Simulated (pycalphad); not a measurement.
# Phase fractions of Ti-4.96Si-10.81Fe (at.%)

Computed with pycalphad from the COST 507 light-alloy database (1999), at 1 atm. The database dates from 1999; later assessments differ in places, in temperatures and in the compounds included. Not assessed as a whole: an extrapolation from subsystems, which can miss ternary compounds. Phase fractions are per mole of atoms. Kinetics are ignored, which matters at the lower temperatures.

```json
[
 {"T (K)": "1610", "LIQUID": "1.000", "BCC_A2": "-", "SI3TI5": "-", "SITI3": "-", "FETI": "-", "HCP_A3": "-"},
 {"T (K)": "1530", "LIQUID": "0.704", "BCC_A2": "0.296", "SI3TI5": "-", "SITI3": "-", "FETI": "-", "HCP_A3": "-"},
 {"T (K)": "1450", "LIQUID": "0.311", "BCC_A2": "0.681", "SI3TI5": "0.008", "SITI3": "-", "FETI": "-", "HCP_A3": "-"},
 {"T (K)": "1370", "LIQUID": "-", "BCC_A2": "0.947", "SI3TI5": "0.053", "SITI3": "-", "FETI": "-", "HCP_A3": "-"},
 {"T (K)": "1290", "LIQUID": "-", "BCC_A2": "0.935", "SI3TI5": "0.065", "SITI3": "-", "FETI": "-", "HCP_A3": "-"},
 {"T (K)": "1210", "LIQUID": "-", "BCC_A2": "0.924", "SI3TI5": "0.076", "SITI3": "-", "FETI": "-", "HCP_A3": "-"},
 {"T (K)": "1130", "LIQUID": "-", "BCC_A2": "0.867", "SI3TI5": "-", "SITI3": "0.133", "FETI": "-", "HCP_A3": "-"},
 {"T (K)": "1050", "LIQUID": "-", "BCC_A2": "0.849", "SI3TI5": "-", "SITI3": "0.151", "FETI": "-", "HCP_A3": "-"},
 {"T (K)": "970", "LIQUID": "-", "BCC_A2": "0.834", "SI3TI5": "-", "SITI3": "0.166", "FETI": "-", "HCP_A3": "-"},
 {"T (K)": "890", "LIQUID": "-", "BCC_A2": "0.821", "SI3TI5": "-", "SITI3": "0.178", "FETI": "0.001", "HCP_A3": "-"},
 {"T (K)": "810", "LIQUID": "-", "BCC_A2": "-", "SI3TI5": "-", "SITI3": "0.189", "FETI": "0.216", "HCP_A3": "0.595"},
 {"T (K)": "730", "LIQUID": "-", "BCC_A2": "-", "SI3TI5": "-", "SITI3": "0.190", "FETI": "0.216", "HCP_A3": "0.594"},
 {"T (K)": "650", "LIQUID": "-", "BCC_A2": "-", "SI3TI5": "-", "SITI3": "0.191", "FETI": "0.216", "HCP_A3": "0.593"},
 {"T (K)": "570", "LIQUID": "-", "BCC_A2": "-", "SI3TI5": "-", "SITI3": "0.192", "FETI": "0.216", "HCP_A3": "0.592"}
]
```

Database names, with the compositions (at.%) that they take in these runs: SI3TI5: Ti 63 Si 36; SITI3: Ti 75 Si 25; FETI: Ti 50 Fe 50. BCC_A2 is bcc; HCP_A3 is hcp.
